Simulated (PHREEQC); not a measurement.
Solution (75 °C): 17 mmol/kgw FeCl3, 26 mmol/kgw CaCl2, 72 mmol/kgw HCl and 130 mmol/kgw Na2SO4. Closed to the air; pH follows from the charge balance.

Model: ion-association model with the Debye-Hückel limiting law, phreeqc.dat, run in PHREEQC.

Problem. Give the saturation index SI = log(IAP/K) of Goethite (FeOOH), Hematite (Fe2O3), Halite (NaCl), Gypsum (CaSO4:2H2O), before anything precipitates. Which could form?

Solution. Goethite +2.04; Hematite +6.30; Halite -3.80; Gypsum -1.31. Supersaturated: Goethite, Hematite. (pH 1.76.)

Away from 25 °C the constants follow the database's enthalpies or fits; those with neither stay at their 25 °C values.
